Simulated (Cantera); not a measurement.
Cantera with NASA thermochemical tables; ideal gases at 1 bar, condensed phases pure. Values are per mole of reaction as written; species without (g) are pure solids or liquids, kept so even where they would boil at 1 bar. NbO: taken at fixed stoichiometry.

2 Si + O2(g) ⇌ 2 SiO(g)

| T (K) | ΔH° (kJ) | ΔS° (J/K) | ΔG° (kJ) | log10 K | condensed phases |
|---|---|---|---|---|---|
| 300 | (withheld) | (withheld) | (withheld) | (withheld) | Si(s) |
| 1623 | -222.4 | 154.9 | -473.9 | 15.25 | Si(s) |
| 1648 | -223.0 | 154.6 | -477.8 | 15.14 | Si(s) |
| 1673 | -223.5 | 154.3 | -481.6 | 15.04 | Si(s) |
| 1698 | -324.4 | 94.6 | -485.0 | 14.92 | Si(l) |
| 1723 | (withheld) | (withheld) | (withheld) | (withheld) | Si(l) |

Q: Fill in the missing entries.

A: 
- 300, ΔH° (kJ): -200.9
- 300, ΔS° (J/K): 180.3
- 300, ΔG° (kJ): -255.0
- 300, log10 K: 44.39
- 1723, ΔH° (kJ): -324.8
- 1723, ΔS° (J/K): 94.3
- 1723, ΔG° (kJ): -487.4
- 1723, log10 K: 14.78
